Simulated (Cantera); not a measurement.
Standard-state values (1 bar) from the NASA 1993 polynomials, evaluated with Cantera. Values are per mole of reaction as written; species without (g) are pure solids or liquids, kept so even where they would boil at 1 bar.

NO(g) + Hg ⇌ N(g) + HgO

| T (K) | ΔH° (kJ) | ΔS° (J/K) | ΔG° (kJ) | log10 K |
|---|---|---|---|---|
| 300 | 290.6 | -63.1 | 309.6 | -53.90 |
| 375 | 291.3 | -61.2 | 314.2 | -43.77 |
| 400 | 291.6 | -60.4 | 315.8 | -41.23 |
| 425 | ___ | ___ | ___ | ___ |
| 450 | 292.2 | -59.0 | 318.7 | -37.00 |
| 475 | 292.6 | -58.2 | 320.2 | -35.21 |
| 500 | 292.9 | -57.5 | 321.7 | -33.60 |
| 525 | ___ | ___ | ___ | ___ |
| 550 | 293.7 | -56.0 | 324.5 | -30.82 |
| 575 | 294.1 | -55.3 | 325.9 | -29.60 |
| 600 | ___ | ___ | ___ | ___ |
| 625 | 294.9 | -53.9 | 328.6 | -27.46 |

Question: Fill in the missing entries.

Answer: 
- 425, ΔH° (kJ): 291.9
- 425, ΔS° (J/K): -59.7
- 425, ΔG° (kJ): 317.3
- 425, log10 K: -38.99
- 525, ΔH° (kJ): 293.3
- 525, ΔS° (J/K): -56.7
- 525, ΔG° (kJ): 323.1
- 525, log10 K: -32.14
- 600, ΔH° (kJ): 294.5
- 600, ΔS° (J/K): -54.6
- 600, ΔG° (kJ): 327.3
- 600, log10 K: -28.49
